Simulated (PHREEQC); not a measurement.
NH3 is added in steps, without added water, to 1 kg of water holding 78 mmol/kgw HF, 1.8 mmol/kgw (CH3)4NF, 0.55 mmol/kgw (NH4)2SiF6 and 0.55 mmol/kgw H2SO4, at 25 °C. Oxygen is held at 0.21 atm. CO2 from the air is kept out. The run lets Chalcedony precipitate or redissolve, and no other solid.

Base run: PHREEQC, ion-association model, phreeqc.dat. Each further column changes one thing. The table gives HF (mol/kgw).

```tsv
NH3 added (mol)	base	H2SO4 from 0.00055 to 0.00011 mol/kgw	0.026 mol/kgw NaHSO4 added	temperature from 25 to 30 °C	no solid may form
0	0.0690	0.0686	0.0736	0.0693	0.0690
0.01875	0.0539	0.0531	0.0683	0.0540	0.0539
0.03125	0.0418	0.0410	0.0616	0.0418	0.0418
0.05	0.0242	0.0234	0.0471	0.0241	0.0242
0.06875	0.00812	0.00741	0.0303	0.00807	0.00812
0.08125	5.54e-5	3.94e-6	0.0193	6.65e-5	5.05e-5
0.1	1.77e-7	1.68e-7	0.00391	2.73e-7	1.77e-7
0.1187	8.84e-8	8.59e-8	3.03e-7	1.36e-7	8.85e-8
0.1313	6.63e-8	6.48e-8	1.45e-7	1.02e-7	6.64e-8
0.15	4.82e-8	4.73e-8	8.13e-8	7.44e-8	4.83e-8
0.1688	3.79e-8	3.73e-8	5.65e-8	5.85e-8	3.79e-8
0.1812	3.32e-8	3.27e-8	4.70e-8	5.12e-8	3.32e-8
0.2	2.79e-8	2.76e-8	3.75e-8	4.31e-8	2.80e-8
```

(CH3)4N+ isn't in the database: it is added as a free cation with an ion size of 4 Å. SiF6-2 is the database's only silicon fluoride. In at least one series the solution becomes supersaturated in solids that the run did not let form, among them Chalcedony.
